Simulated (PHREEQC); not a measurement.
Make-up at 25 °C: 0.028 mol Pb(NO3)2, 0.00041 mol CaCl2, 0.086 mol NaH2PO4 and 0.00025 mol NaCl per kg of water. Closed to the air; pH follows from the charge balance.

Model: ion-association model, wateq4f.dat, run in PHREEQC.

This is a speciation only: nothing precipitates in the calculation.

### Question
Order these Pb species by the share of Pb that they hold, largest first: Pb+2, PbNO3+, PbCl+.

### Answer
Pb+2 (80 %), PbNO3+ (19 %), PbCl+ (0.84 %)

The pH is 4.44 and the ionic strength 0.161 mol/kgw. The solution is supersaturated, for example in Clpyromorphite, Hxypyromorphite, so a real one may precipitate; this is no full list. H3PO4, which wateq4f.dat lacks, is added to it with the constant of phreeqc.dat. The database has no phosphate complexes of Pb.
